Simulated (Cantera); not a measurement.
A closed system holds: 1 mol Si3N4, 1.5 mol CO2, a varied amount of H2, at 0.100 bar.

Cantera equilibrium calculation (NASA polynomials, part measured and part estimated; ideal gas, pure solids and liquids). Candidate condensed phases: C, C6H6, C7H8, C8H18, H2O, Si, SiC, SiO2, Si2N2O, Si3N4; 151 gas species. Mutual solubility and eutectic melting of coexisting phases are not modelled. Equilibrium is a limit: real reactors are often held back by kinetics, nucleation or transport.

Question: What condenses at these points (T in K, n(H2) in mol): (1998, 70); (2198, 170); (1798, 140); (1598, 18); (2248, 70); (1898, 150); (2248, 170); (1948, 57)?

Answer: 
```
T (K)  n(H2) in mol  condensed phases  Si condensed (%)
-----  ------------  ----------------  ----------------
1998             70               SiC              24.0
2198            170          Si + SiC              14.9
1798            140               SiC              24.8
1598             18            Si2N2O              99.6
2248             70                Si              26.8
1898            150               SiC              24.4
2248            170          gas only               0.0
1948             57               SiC              24.5
```
